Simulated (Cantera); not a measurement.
A closed system holds: 1 mol CH₂F₂, 0.074 mol HCl, equilibrated at 3548 K and 11.0 Pa.

Equilibrium computed with Cantera from the NASA thermochemical tables; the gas is ideal and each condensed phase is pure. Candidate condensed phases: C, C₆H₆, C₇H₈, C₈H₁₈; 118 gas species. Rates play no part.

Base state: H 0.402, F 0.387, C 0.192, Cl 0.0144, HF 0.00276, C₂ 0.00113, CF 0.000591, C₃ 5.13e-5 (mole fractions); condensed: gas only.

Problem. What changes in the equilibrium state with this change: CH₂F₂ replaced by CHF₃?

Solution. 
| species | before | after |
|---|---|---|
| F | 0.387 | 0.582 |
| H | 0.402 | 0.207 |
| C | 0.192 | 0.192 |
| HF | 0.00276 | 0.00214 |
| Cl | 0.0144 | 0.0144 |
| H₂ | 4.11e-5 | 1.09e-5 |
| CF | 0.000591 | 0.000887 |
| C₃ | 5.13e-5 | 5.10e-5 |

Problem. What changes in the equilibrium state with this change: HCl from 0.074 to 0.033 mol?

Solution. 
```csv
species,before,after
H,0.402,0.400
F,0.387,0.393
C,0.192,0.195
Cl,0.0144,0.00654
C₃,5.13e-5,5.38e-5
CF,0.000591,0.000610
```

Problem. What changes in the equilibrium state with this change: CH₂F₂ replaced by C₂F₆?

Solution. 
| species | before | after |
|---|---|---|
| F | 0.387 | 0.737 |
| C | 0.192 | 0.241 |
| Cl | 0.0144 | 0.00911 |
| H | 0.402 | 0.00900 |
| H₂ | 4.11e-5 | 2.06e-8 |
| HF | 0.00276 | 0.000118 |
The feed counts by its element totals alone.
